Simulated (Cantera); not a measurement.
A perfectly stirred reactor is fed with C2H4 : O2 : N2 = 1 : 4.69 : 17.6 (molar parts), at 0.296 atm; it is adiabatic with a 550 K inlet, and is followed from long to short residence time, starting on the burning branch (τ in s: 0.057, 0.022, 0.0089, 0.0035, 0.0014, 0.00056, 0.00022, 8.8e-05, 3.5e-05, 1.4e-05, 5.5e-06).

Detailed kinetics in Cantera: GRI-Mech 3.0 (53 species, 325 reactions). GRI-Mech 3.0 was tuned for natural gas; its chemistry of ethylene as a main component is partial and can be far from experiment.

Predict: blow-out, bracketed by the residence times tried; x(C2H4) at τ = 57.0 ms; x(O2) at τ = 57.0 ms; x(CH2O) at τ = 57.0 ms; x(HCO) at τ = 57.0 ms; x(H2) at τ = 57.0 ms; x(C2H4) at τ = 0.560 ms; x(O2) at τ = 0.560 ms; x(CH2O) at τ = 0.560 ms; x(HCO) at τ = 0.560 ms; x(H2) at τ = 0.560 ms.


```
Property                                                                       Result
------------------------------------------------  -----------------------------------
blow-out, bracketed by the residence times tried  burning at 0.220 ms, out at 88.0 µs
x(C2H4) at τ = 57.0 ms                                                        4.23e-6
x(O2) at τ = 57.0 ms                                                           0.0730
x(CH2O) at τ = 57.0 ms                                                        4.91e-7
x(HCO) at τ = 57.0 ms                                                         8.80e-8
x(H2) at τ = 57.0 ms                                                          0.00115
x(C2H4) at τ = 0.560 ms                                                      0.000151
x(O2) at τ = 0.560 ms                                                          0.0818
x(CH2O) at τ = 0.560 ms                                                       2.00e-5
x(HCO) at τ = 0.560 ms                                                        9.62e-6
x(H2) at τ = 0.560 ms                                                         0.00512
```
